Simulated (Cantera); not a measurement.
A closed system holds: 1 mol CHF3, 2.5 mol HCl, 6 mol H2, equilibrated at 10.0 mbar.

Method: chemical equilibrium by Gibbs-energy minimisation in Cantera with the NASA 1993 tables (ideal gas, pure condensed phases). Candidate condensed phases: C, C6H6, C7H8, C8H18; 118 gas species. Rates play no part. All values below are at 2348 K.

Base state: H2 0.422, HF 0.270, HCl 0.198, H 0.0802, Cl 0.0270, C2H2 (acetylene) 0.00230, F 7.05e-5, C2H 2.23e-5 (mole fractions); condensed: C(graphite).

Q: What changes in the equilibrium state with this change: CHF3 replaced by CH2F2?

A: 
| species | before | after |
|---|---|---|
| H2 | 0.422 | 0.505 |
| HCl | 0.198 | 0.200 |
| HF | 0.270 | 0.180 |
| H | 0.0802 | 0.0878 |
| Cl | 0.0270 | 0.0249 |
| F | 7.05e-5 | 4.28e-5 |
| C2H2 (acetylene) | 0.00230 | 0.00276 |
| C2H | 2.23e-5 | 2.44e-5 |
| C(graphite), mol | 0.948 | 0.937 |
